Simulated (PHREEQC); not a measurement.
PHREEQC input (ion-association model, wateq4f.dat):

```
SOLUTION_SPECIES
  PO4-3 + 3H+ = H3PO4  # constants of phreeqc.dat
    -log_k 21.721
    -delta_h -10.1 kJ
SOLUTION 1
  temp 50
  units mol/kgw
  pH 7 charge
  P 0.0029
  K 0.0029
  F 0.1166
  Si 1.4e-06
  B 0.0079
  Na 0.0079
END
```

Output (species under 1e-12 mol/kgw left out):

```
Initial solution 1.

-----------------------------Solution composition------------------------------

	Elements           Molality       Moles

	B                 7.900e-03   7.900e-03
	F                 1.166e-01   1.166e-01
	K                 2.900e-03   2.900e-03
	Na                7.900e-03   7.900e-03
	P                 2.900e-03   2.900e-03
	Si                1.400e-06   1.400e-06

----------------------------Description of solution----------------------------

                                       pH  =   2.261      Charge balance
                                       pe  =   4.000
                        Activity of water  =   0.998
                 Ionic strength (mol/kgw)  =   1.694e-02
                       Mass of water (kg)  =   1.000e+00
                 Total alkalinity (eq/kg)  =  -1.087e-01
                       Temperature (°C)  =  50.00
                  Electrical balance (eq)  =  -1.748e-17
 Percent error, 100*(Cat-|An|)/(Cat+|An|)  =  -0.00
                               Iterations  =  14
                                  Total H  = 1.111034e+02
                                  Total O  = 5.551790e+01

----------------------------Distribution of species----------------------------

                                               Log       Log       Log    mole V
   Species          Molality    Activity  Molality  Activity     Gamma  cm³/mol

   H+              6.159e-03   5.488e-03    -2.210    -2.261    -0.050      0.00
   OH-             1.109e-11   9.653e-12   -10.955   -11.015    -0.060     (0)
   H2O             5.551e+01   9.982e-01     1.744    -0.001     0.000     18.23
B             7.900e-03
   BF4-            7.825e-03   6.772e-03    -2.107    -2.169    -0.063     (0)
   BF3OH-          7.089e-05   6.135e-05    -4.149    -4.212    -0.063     (0)
   BF2(OH)2-       3.530e-06   3.055e-06    -5.452    -5.515    -0.063     (0)
   H3BO3           4.070e-07   4.086e-07    -6.390    -6.389     0.002     (0)
   BF(OH)3-        1.216e-09   1.052e-09    -8.915    -8.978    -0.063     (0)
F             1.166e-01
   HF              6.674e-02   6.700e-02    -1.176    -1.174     0.002     (0)
   BF4-            7.825e-03   6.772e-03    -2.107    -2.169    -0.063     (0)
   F-              5.838e-03   5.080e-03    -2.234    -2.294    -0.060     (0)
   H2F2            4.538e-03   4.556e-03    -2.343    -2.341     0.002     (0)
   HF2-            1.697e-03   1.476e-03    -2.770    -2.831    -0.060     (0)
   BF3OH-          7.089e-05   6.135e-05    -4.149    -4.212    -0.063     (0)
   NaF             2.007e-05   2.015e-05    -4.697    -4.696     0.002     (0)
   BF2(OH)2-       3.530e-06   3.055e-06    -5.452    -5.515    -0.063     (0)
   SiF6-2          1.400e-06   8.267e-07    -5.854    -6.083    -0.229     (0)
   BF(OH)3-        1.216e-09   1.052e-09    -8.915    -8.978    -0.063     (0)
K             2.900e-03
   K+              2.900e-03   2.525e-03    -2.538    -2.598    -0.060     (0)
   KHPO4-          9.519e-11   8.360e-11   -10.021   -10.078    -0.056     (0)
Na            7.900e-03
   Na+             7.880e-03   6.894e-03    -2.103    -2.162    -0.058     (0)
   NaF             2.007e-05   2.015e-05    -4.697    -4.696     0.002     (0)
   NaHPO4-         2.599e-10   2.283e-10    -9.585    -9.642    -0.056     (0)
P             2.900e-03
   H2PO4-          1.502e-03   1.319e-03    -2.823    -2.880    -0.056     (0)
   H3PO4           1.398e-03   1.403e-03    -2.855    -2.853     0.002     (0)
   HPO4-2          2.876e-08   1.698e-08    -7.541    -7.770    -0.229     (0)
   NaHPO4-         2.599e-10   2.283e-10    -9.585    -9.642    -0.056     (0)
   KHPO4-          9.519e-11   8.360e-11   -10.021   -10.078    -0.056     (0)
Si            1.400e-06
   SiF6-2          1.400e-06   8.267e-07    -5.854    -6.083    -0.229     (0)

------------------------------Saturation indices-------------------------------

  Phase               SI** log IAP   log K(323 K,   1 atm)

  Chalcedony       -9.25    -12.54   -3.28  SiO2
  Cristobalite     -9.26    -12.54   -3.28  SiO2
  H2(g)           -12.52    -15.77   -3.25  H2
  H2O(g)           -0.91     -0.00    0.91  H2O
  O2(g)           -50.37    -53.40   -3.03  O2
  Quartz           -8.89    -12.54   -3.64  SiO2
  Silicagel        -9.77    -12.54   -2.77  SiO2
  SiO2(a)         -10.01    -12.54   -2.52  SiO2

**For a gas, SI = log10(fugacity). Fugacity = pressure * phi / 1 atm.
  For ideal gases, phi = 1.
```

No solid was allowed to form. Complexes and solids missing from the database can't appear. wateq4f.dat counts part of the HF as a dimer, H2F2, which phreeqc.dat doesn't know; its constant is uncertain. H3PO4, which wateq4f.dat lacks, is added to it with the constant of phreeqc.dat. Away from 25 °C the constants follow the database's enthalpies or fits; those with neither stay at their 25 °C values. SiF6-2 is the database's only silicon fluoride. Real BF4- forms and hydrolyses slowly; the run takes it at equilibrium. Rows of some solids may be left out of the saturation table. The pe isn't typed and stays at its default of 4, so the indices of metals, sulfur and redox gases mean little. Solids whose constants lack an enthalpy keep their 25 °C log K in the table.
